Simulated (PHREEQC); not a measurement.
0.87 mol of Pyrite (FeS2) reacts with 1 kg of water holding 0.00029 mol CO2 at 25 °C by the database's rate law, with log area 1.1 (m² per mol), exponents 0.67, 0.5 (O2) and -0.11 (H+). Oxygen alone is held at its pressure in air (log pO2 = -0.68). The system is closed to CO2. Precipitation was switched off in this run.

Computed with PHREEQC (ion-association model, phreeqc.dat).

```json
[
 {"time (s)": "2500000", "pH": "2.38", "dissolved Fe (mol/kgw)": "0.00563", "dissolved S (mol/kgw)": "0.0113"},
 {"time (s)": "5000000", "pH": "2.18", "dissolved Fe (mol/kgw)": "0.0107", "dissolved S (mol/kgw)": "0.0213"},
 {"time (s)": "7500000", "pH": "2.06", "dissolved Fe (mol/kgw)": "0.0154", "dissolved S (mol/kgw)": "0.0309"},
 {"time (s)": "1.00e7", "pH": "1.97", "dissolved Fe (mol/kgw)": "0.0201", "dissolved S (mol/kgw)": "0.0402"},
 {"time (s)": "1.25e7", "pH": "1.91", "dissolved Fe (mol/kgw)": "0.0246", "dissolved S (mol/kgw)": "0.0493"},
 {"time (s)": "1.50e7", "pH": "1.86", "dissolved Fe (mol/kgw)": "0.0291", "dissolved S (mol/kgw)": "0.0582"},
 {"time (s)": "1.75e7", "pH": "1.82", "dissolved Fe (mol/kgw)": "0.0335", "dissolved S (mol/kgw)": "0.0669"},
 {"time (s)": "2.00e7", "pH": "1.78", "dissolved Fe (mol/kgw)": "0.0378", "dissolved S (mol/kgw)": "0.0755"},
 {"time (s)": "2.25e7", "pH": "1.75", "dissolved Fe (mol/kgw)": "0.0420", "dissolved S (mol/kgw)": "0.0840"},
 {"time (s)": "2.50e7", "pH": "1.72", "dissolved Fe (mol/kgw)": "0.0462", "dissolved S (mol/kgw)": "0.0924"},
 {"time (s)": "2.75e7", "pH": "1.69", "dissolved Fe (mol/kgw)": "0.0504", "dissolved S (mol/kgw)": "0.101"},
 {"time (s)": "3.00e7", "pH": "1.67", "dissolved Fe (mol/kgw)": "0.0545", "dissolved S (mol/kgw)": "0.109"},
 {"time (s)": "3.25e7", "pH": "1.65", "dissolved Fe (mol/kgw)": "0.0585", "dissolved S (mol/kgw)": "0.117"},
 {"time (s)": "3.50e7", "pH": "1.63", "dissolved Fe (mol/kgw)": "0.0626", "dissolved S (mol/kgw)": "0.125"},
 {"time (s)": "3.75e7", "pH": "1.61", "dissolved Fe (mol/kgw)": "0.0665", "dissolved S (mol/kgw)": "0.133"},
 {"time (s)": "4.00e7", "pH": "1.60", "dissolved Fe (mol/kgw)": "0.0705", "dissolved S (mol/kgw)": "0.141"}
]
```

Along this series the solution becomes supersaturated in solids that the run did not let form, among them Goethite. Complexes and solids missing from the database can't appear.
